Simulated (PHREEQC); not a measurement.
PHREEQC input (ion-association model, phreeqc.dat):

```
SOLUTION 1
  temp 45
  units mmol/kgw
  pH 7 charge
  S(6) 14.16
  Si 0.00025
  Cu(2) 0.16
END
```

Output (species under 1e-08 mol/kgw left out):

```
Initial solution 1.

-----------------------------Solution composition------------------------------

	Elements           Molality       Moles

	Cu(2)             1.600e-04   1.600e-04
	S(6)              1.416e-02   1.416e-02
	Si                2.500e-07   2.500e-07

----------------------------Description of solution----------------------------

                                       pH  =   1.774      Charge balance
                                       pe  =   4.000
    Specific Conductance (µS/cm,  45°C)  = 10627
                        Density (g/cm³)  =   0.99115
                               Volume (L)  =   1.01034
                        Activity of water  =   0.999
                 Ionic strength (mol/kgw)  =   2.484e-02
                       Mass of water (kg)  =   1.000e+00
                 Total alkalinity (eq/kg)  =  -2.800e-02
                       Temperature (°C)  =  45.00
                  Electrical balance (eq)  =  -5.973e-11
 Percent error, 100*(Cat-|An|)/(Cat+|An|)  =  -0.00
                               Iterations  =   9
                                  Total H  = 1.110404e+02
                                  Total O  = 5.556286e+01

----------------------------Distribution of species----------------------------

                                               Log       Log       Log    mole V
   Species          Molality    Activity  Molality  Activity     Gamma  cm³/mol

   H+              1.919e-02   1.684e-02    -1.717    -1.774    -0.057      0.00
   H2O             5.551e+01   9.994e-01     1.744    -0.000     0.000     18.19
Cu(2)         1.600e-04
   Cu+2            1.167e-04   6.504e-05    -3.933    -4.187    -0.254    -26.56
   CuSO4           4.327e-05   4.352e-05    -4.364    -4.361     0.002     15.02
S(6)          1.416e-02
   HSO4-           8.811e-03   7.532e-03    -2.055    -2.123    -0.068     41.30
   SO4-2           5.306e-03   2.879e-03    -2.275    -2.541    -0.266     16.54
   CuSO4           4.327e-05   4.352e-05    -4.364    -4.361     0.002     15.02
Si            2.500e-07
   H4SiO4          2.500e-07   2.514e-07    -6.602    -6.600     0.002     50.76

------------------------------Saturation indices-------------------------------

  Phase               SI** log IAP   log K(318 K,   1 atm)

  Chalcedony       -3.27     -6.60   -3.33  SiO2
  H2(g)           -11.65    -14.78   -3.13  H2
  H2O(g)           -1.03     -0.00    1.03  H2O
  O2(g)           -53.77    -56.77   -3.01  O2
  Quartz           -2.89     -6.60   -3.70  SiO2
  SiO2(a)          -4.04     -6.60   -2.56  SiO2

**For a gas, SI = log10(fugacity). Fugacity = pressure * phi / 1 atm.
  For ideal gases, phi = 1.
```

No solid was allowed to form. Complexes and solids missing from the database can't appear. Constants without temperature data keep their 25 °C values here. Rows of some solids may be left out of the saturation table. The pe isn't typed and stays at its default of 4, so the indices of metals, sulfur and redox gases mean little. Solids whose constants lack an enthalpy keep their 25 °C log K in the table.
